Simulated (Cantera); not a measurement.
Transport properties of process gases

Gas mixture: 77.7 % NH3, 22.3 % CO, at 0.220 bar, frozen composition.

Cantera's kinetic-theory transport with the Lennard-Jones parameters of GRI-Mech 3.0, ideal gas; thermal conductivity in the multicomponent form. Polar gases are described roughly by these parameters. The composition is frozen, though it would react at the higher temperatures.

```tsv
T (K)	ρ (kg/m³)	cp (J/kg/K)	μ (µPa s)	λ (mW/m/K)	Pr	D (cm²/s) O	D (cm²/s) OH	D (cm²/s) NO
400	0.129	1878	15.8	42.3	0.703	2.69	2.65	1.69
650	0.0793	2223	24.7	78.6	0.698	6.36	6.25	4.04
900	0.0573	2521	32.7	118	0.699	11.1	10.9	7.10
1150	0.0448	2778	39.9	158	0.700	16.8	16.6	10.8
1400	0.0368	2981	46.5	198	0.701	23.4	23.1	15.0
1650	0.0312	3145	52.6	236	0.701	30.8	30.3	19.8
1900	0.0271	3276	58.3	272	0.701	39.0	38.4	25.1
```
D: mixture-averaged diffusion coefficient of that species in the mixture.
